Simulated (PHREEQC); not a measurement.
A solution holds 0.00031 mol (NH4)2SiF6, 0.063 mol H3PO4 and 3.8e-05 mol H2SO4 per kg of water, at 20 °C. Closed to the air; pH follows from the charge balance.

Model: ion-association model, phreeqc.dat, run in PHREEQC.

**Question.** Give the saturation index SI = log(IAP/K) of SiO2(a) (SiO2), Quartz (SiO2), Chalcedony (SiO2), before anything precipitates. Which could form?

**Answer.** SiO2(a) -0.77; Quartz +0.53; Chalcedony +0.08. Supersaturated: Quartz, Chalcedony. (pH 1.76.)

SiF6-2 is the database's only silicon fluoride.

A positive SI says that a solid can form, not how fast.
